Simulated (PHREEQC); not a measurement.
PHREEQC input (ion-association model, phreeqc.dat):

```
SOLUTION 1
  temp 87
  units mol/kgw
  pH 7 charge
  C(4) 0.0075
  Na 0.00813
  K 0.063
  Cl 0.00063
END
```

Output (species under 1e-12 mol/kgw left out):

```
Initial solution 1.

-----------------------------Solution composition------------------------------

	Elements           Molality       Moles

	C(4)              7.500e-03   7.500e-03
	Cl                6.300e-04   6.300e-04
	K                 6.300e-02   6.300e-02
	Na                8.130e-03   8.130e-03

----------------------------Description of solution----------------------------

                                       pH  =  11.086      Charge balance
                                       pe  =   4.000
    Specific Conductance (µS/cm,  87°C)  = 37932
                        Density (g/cm³)  =   0.97089
                               Volume (L)  =   1.03417
                        Activity of water  =   0.998
                 Ionic strength (mol/kgw)  =   7.334e-02
                       Mass of water (kg)  =   1.000e+00
                 Total alkalinity (eq/kg)  =   7.050e-02
                       Total CO2 (mol/kg)  =   7.500e-03
                       Temperature (°C)  =  87.00
                  Electrical balance (eq)  =  -1.766e-14
 Percent error, 100*(Cat-|An|)/(Cat+|An|)  =  -0.00
                               Iterations  =   9
                                  Total H  = 1.110684e+02
                                  Total O  = 5.558447e+01

----------------------------Distribution of species----------------------------

                                               Log       Log       Log    mole V
   Species          Molality    Activity  Molality  Activity     Gamma  cm³/mol

   OH-             5.575e-02   4.239e-02    -1.254    -1.373    -0.119     -4.53
   H+              9.993e-12   8.197e-12   -11.000   -11.086    -0.086      0.00
   H2O             5.551e+01   9.977e-01     1.744    -0.001     0.000     18.63
C(4)          7.500e-03
   CO3-2           4.730e-03   1.797e-03    -2.325    -2.746    -0.420     -9.17
   NaCO3-          2.516e-03   1.948e-03    -2.599    -2.710    -0.111     -0.69
   HCO3-           2.536e-04   1.991e-04    -3.596    -3.701    -0.105     25.81
   NaHCO3          3.602e-07   3.663e-07    -6.444    -6.436     0.007      1.80
   CO2             3.729e-09   3.792e-09    -8.428    -8.421     0.007     37.88
Cl            6.300e-04
   Cl-             6.300e-04   4.816e-04    -3.201    -3.317    -0.117     17.40
K             6.300e-02
   K+              6.300e-02   4.802e-02    -1.201    -1.319    -0.118     10.29
Na            8.130e-03
   Na+             5.614e-03   4.374e-03    -2.251    -2.359    -0.108      0.51
   NaCO3-          2.516e-03   1.948e-03    -2.599    -2.710    -0.111     -0.69
   NaHCO3          3.602e-07   3.663e-07    -6.444    -6.436     0.007      1.80
O(0)          3.677e-09
   O2              1.838e-09   1.870e-09    -8.736    -8.728     0.007     33.43

------------------------------Saturation indices-------------------------------

  Phase               SI** log IAP   log K(360 K,   1 atm)

  CO2(g)           -6.49     -8.42   -1.93  CO2
  H2(g)           -30.42    -33.54   -3.12  H2
  H2O(g)           -0.21     -0.00    0.21  H2O
  Halite           -7.29     -5.68    1.61  NaCl
  O2(g)            -5.62     -8.73   -3.11  O2
  Sylvite          -5.79     -4.64    1.16  KCl

**For a gas, SI = log10(fugacity). Fugacity = pressure * phi / 1 atm.
  For ideal gases, phi = 1.
```

This is a speciation only: nothing precipitates in the calculation. Complexes and solids missing from the database can't appear. At this temperature some constants are extrapolated from 25 °C, and those without enthalpy data are left unchanged. Rows of some solids may be left out of the saturation table. The pe isn't typed and stays at its default of 4, so the indices of metals, sulfur and redox gases mean little. Solids whose constants lack an enthalpy keep their 25 °C log K in the table.
